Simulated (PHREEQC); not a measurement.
Make-up at 20 °C: 67 mmol/kgw CuCl2, 2.2 mmol/kgw HCl, 140 mmol/kgw Na2SO4 and 44 mmol/kgw HNO3. Closed to the air; pH follows from the charge balance.

All values are PHREEQC results (ion-association model, wateq4f.dat), not measurements.

Q: Give the saturation index SI = log(IAP/K) of Mirabilite (Na2SO4:10H2O), Halite (NaCl), before anything precipitates. Which could form?

A: Mirabilite -1.99; Halite -3.36. All of them are undersaturated. (pH 1.84.)

A positive SI says that a solid can form, not how fast.
